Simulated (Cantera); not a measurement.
Input (Python, Cantera) and output of one run.

```python
import numpy as np
import cantera as ct

gas_names = """
    O2 N2O NO2 O3
""".split()
cond_names = """
    VN(s) VO(s) VO(L) V2O3(s) V2O3(L)
""".split()


# ... load() reads the species with a 1 bar reference pressure and builds the phases ...
species = {s.name: s for s in load("nasa_gas.yaml", gas_names) + load("nasa_condensed.yaml", cond_names)}
# Each term lists the table entries of one substance; the one whose range holds T is used.
reactions = {
    '3 O2(g) + 4 VN = 2 N2O(g) + 4 VO':
        [(-3, ['O2']), (-4, ['VN(s)']), (2, ['N2O']), (4, ['VO(s)', 'VO(L)'])],
    '3 V2O3 + 6 NO2(g) = 6 VN + 7 O3(g)':
        [(-3, ['V2O3(s)', 'V2O3(L)']), (-6, ['NO2']), (6, ['VN(s)']), (7, ['O3'])],
}


def pick(names, T):
    return next(species[n] for n in names if species[n].thermo.min_temp <= T <= species[n].thermo.max_temp)


results = []
for label, terms in reactions.items():
    print(label)
    print("     T/K   dH/kJ  dS/(J/K)   dG/kJ   log10 K")
    for T in [1250, 1400, 1550, 1700, 1850]:
        used = [(nu, pick(names, T)) for nu, names in terms]
        dH = sum(nu * s.thermo.h(T) for nu, s in used) / 1e6
        dS = sum(nu * s.thermo.s(T) for nu, s in used) / 1e3
        dG = dH - T * dS / 1e3
        logK = -dG * 1e6 / (ct.gas_constant * T * np.log(10))
        results.append((label, T, dH, dS, dG, logK, [s.name for _, s in used]))
        print(f"{T:8g} {dH:8.1f} {dS:8.1f} {dG:8.1f} {logK:8.2f}")
```

Output:

```
3 O2(g) + 4 VN = 2 N2O(g) + 4 VO
     T/K   dH/kJ  dS/(J/K)   dG/kJ   log10 K
    1250   -669.1   -132.3   -503.8    21.05
    1400   -662.9   -127.6   -484.3    18.07
    1550   -656.2   -123.0   -465.5    15.69
    1700   -648.9   -118.6   -447.4    13.75
    1850   -641.2   -114.2   -429.9    12.14
3 V2O3 + 6 NO2(g) = 6 VN + 7 O3(g)
     T/K   dH/kJ  dS/(J/K)   dG/kJ   log10 K
    1250   3119.5    127.6   2959.9  -123.69
    1400   3114.4    123.8   2941.1  -109.73
    1550   3109.7    120.6   2922.8   -98.49
    1700   3106.0    118.3   2904.9   -89.25
    1850   3104.0    117.2   2887.2   -81.52
```

Cantera with NASA thermochemical tables; ideal gases at 1 bar, condensed phases pure. VN, VO: taken at fixed stoichiometry. Condensed species are held in their standard states even where they would react or evaporate.
